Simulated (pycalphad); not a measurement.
# Effect of Si content in Mg-Si-Mn-Al

CALPHAD calculation (pycalphad, COST 507 light-alloy database (1999)), 1 atm. These are 1990s assessments: newer ones move some temperatures and phases. Not assessed as a whole: an extrapolation from subsystems, which can miss ternary compounds. Amounts are mole fractions of atoms. Diffusion is slow at the low end, where real alloys seldom reach equilibrium.

```
alloy                               liquidus (K)  first solid  solidus (K)                                              phases at 450 K
----------------------------------  ------------  -----------  -----------  -----------------------------------------------------------
Mg-0.3094Si-1.21Mn-1.145Al (wt.%)            996      CUB_A13          897  HCP_A3 0.98, AL8MN5_D810 0.01, MG2SI 0.01, ALMNSI_BETA 0.01
Mg-0.9389Si-1.209Mn-1.144Al (wt.%)           998       MN5SI3          896  HCP_A3 0.96, MG2SI 0.02, AL8MN5_D810 0.01, ALMNSI_BETA 0.01
Mg-1.247Si-1.209Mn-1.143Al (wt.%)           1016       MN5SI3          896  HCP_A3 0.95, MG2SI 0.03, AL8MN5_D810 0.01, ALMNSI_BETA 0.01
Mg-2.491Si-1.207Mn-1.142Al (wt.%)            ___       MN5SI3          896                                                          ___
Mg-4.965Si-1.203Mn-1.138Al (wt.%)           1094       MN5SI3          895  HCP_A3 0.85, MG2SI 0.13, AL8MN5_D810 0.01, ALMNSI_BETA 0.01
```

Problem. Fill in the missing entries.

Solution. 
- Mg-2.491Si-1.207Mn-1.142Al (wt.%), liquidus (K): 1058
- Mg-2.491Si-1.207Mn-1.142Al (wt.%), phases at 450 K: HCP_A3 0.92, MG2SI 0.06, AL8MN5_D810 0.01, ALMNSI_BETA 0.01

Database names, with the compositions (at.%) that they take in these runs: MN5SI3: Mn 62 Si 38; MG2SI: Mg 67 Si 33; AL8MN5_D810: Al 50-58 Mn 42-50; ALMNSI_BETA: Al 73 Mn 23 Si 4. HCP_A3 is hcp; CUB_A13 is β-Mn.
